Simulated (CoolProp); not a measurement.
A simple Rankine cycle with R1234ze(Z): condensing at 333.15 K, boiler at 2.27 MPa, turbine inlet 401.1 K, turbine efficiency 0.9, pump efficiency 0.6, no recuperator. Each further row changes one setting.

Computed with CoolProp (reference Helmholtz-energy equation of state, Akasaka 2019).

| case | thermal efficiency (%) | net work (kJ/kg) | heat in (kJ/kg) | turbine exit temperature (K) | volume ratio over the turbine |
|---|---|---|---|---|---|
| as stated | 11.3 | 24.0 | 213 | 339.5 | 5.35 |
| turbine inlet 421.1 K | 11.6 | 28.1 | 243 | 365.1 | 4.89 |
| condensing temperature 325.15 K | 12.6 | 28.1 | 224 | 332.5 | 6.70 |
| boiler pressure 1.59 MPa | 9.3 | 21.6 | 232 | 360.6 | 3.27 |
| turbine efficiency 0.8 | 9.9 | 21.0 | 213 | 342.3 | 5.43 |
